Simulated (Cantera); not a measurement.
Cantera run:

```python
import numpy as np
import cantera as ct

gas_names = """
    O2 N2
""".split()
cond_names = """
    Ti(b) TiN(s) TiO(b) TiO2(ru) Ti2O3(b) Ti3O5(b) Ti4O7(s)
""".split()


# ... load() reads the species with a 1 bar reference pressure and builds the phases ...
species = {s.name: s for s in load("nasa_gas.yaml", gas_names) + load("nasa_condensed.yaml", cond_names)}
T = 1325
g = {n: (s.thermo.h(T) - T * s.thermo.s(T)) / (ct.gas_constant * T * np.log(10)) for n, s in species.items()}
valid = cond_names  # the entries whose range holds T


def stable(la, lb):
    # potentials (over RT ln 10) of the two non-metals from log10 p(O2) and log10 p(N2) in bar
    mu = {}
    mu["O"] = (g["O2"] + la) / 2
    mu["N"] = (g["N2"] + lb) / 2
    cost = {}
    for n in valid:
        c = species[n].composition
        cost[n] = (g[n] - sum(c.get(e, 0) * m for e, m in mu.items())) / c["Ti"]
    return min(cost, key=cost.get)


results = []
for lb in [1, -0.5, -1.9, -3.4, -4.8, -6.3, -7.8, -9.2, -10.7, -12.2, -13.6, -15.1, -16.5, -18]:
    row = [stable(la, lb) for la in [-28, -26.7, -25.4, -24, -22.7, -21.4, -20.1, -18.8, -17.5, -16.1, -14.8, -13.5, -12.2, -10.9, -9.5, -8.2, -6.9, -5.6, -4.3, -3, -1.6, -0.3, 1]]
    results.append(row)
    print(f"{lb:6.1f}  " + " ".join(f"{valid.index(n):x}" for n in row))
print("key: " + ", ".join(f"{i:x} {n}" for i, n in enumerate(valid)))
```

Result:

```
   1.0  1 1 1 1 1 1 1 6 3 3 3 3 3 3 3 3 3 3 3 3 3 3 3
  -0.5  1 1 1 1 1 1 1 6 3 3 3 3 3 3 3 3 3 3 3 3 3 3 3
  -1.9  1 1 1 1 1 1 5 6 3 3 3 3 3 3 3 3 3 3 3 3 3 3 3
  -3.4  1 1 1 1 1 5 5 6 3 3 3 3 3 3 3 3 3 3 3 3 3 3 3
  -4.8  1 1 1 1 1 5 5 6 3 3 3 3 3 3 3 3 3 3 3 3 3 3 3
  -6.3  1 1 1 1 4 5 5 6 3 3 3 3 3 3 3 3 3 3 3 3 3 3 3
  -7.8  1 1 1 4 4 5 5 6 3 3 3 3 3 3 3 3 3 3 3 3 3 3 3
  -9.2  1 1 1 4 4 5 5 6 3 3 3 3 3 3 3 3 3 3 3 3 3 3 3
 -10.7  1 2 4 4 4 5 5 6 3 3 3 3 3 3 3 3 3 3 3 3 3 3 3
 -12.2  2 2 4 4 4 5 5 6 3 3 3 3 3 3 3 3 3 3 3 3 3 3 3
 -13.6  2 2 4 4 4 5 5 6 3 3 3 3 3 3 3 3 3 3 3 3 3 3 3
 -15.1  2 2 4 4 4 5 5 6 3 3 3 3 3 3 3 3 3 3 3 3 3 3 3
 -16.5  2 2 4 4 4 5 5 6 3 3 3 3 3 3 3 3 3 3 3 3 3 3 3
 -18.0  2 2 4 4 4 5 5 6 3 3 3 3 3 3 3 3 3 3 3 3 3 3 3
key: 0 Ti(b), 1 TiN(s), 2 TiO(b), 3 TiO2(ru), 4 Ti2O3(b), 5 Ti3O5(b), 6 Ti4O7(s)
```

Standard-state values (1 bar) from the NASA 1993 polynomials, evaluated with Cantera. TiN, TiO: taken at fixed stoichiometry. Not in the tables: Magnéli phases beyond Ti4O7, Ti2N.
